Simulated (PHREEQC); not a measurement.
Solution (20 °C): 2.2 mmol/kgw NaH2PO4, 46 mmol/kgw NH3 and 0.2 mmol/kgw NaCl. It is in equilibrium with CO2 at log p = -3.4 (atm). Otherwise closed; pH follows from the charge balance.

Equilibrium calculation in PHREEQC: ion-association model, wateq4f.dat.

### Question
The ionic strength comes out as 0.0331 mol/kgw. What activity coefficients do OH-, HPO4-2, CO3-2, PO4-3, Cl- get?

### Answer
OH- 0.84, HPO4-2 0.52, CO3-2 0.53, PO4-3 0.23, Cl- 0.84.

This is a speciation only: nothing precipitates in the calculation. Species that the database lacks are ignored. Carbamate, which ammonia and carbonate form, is missing from the database. H3PO4, which wateq4f.dat lacks, is added to it with the constant of phreeqc.dat.
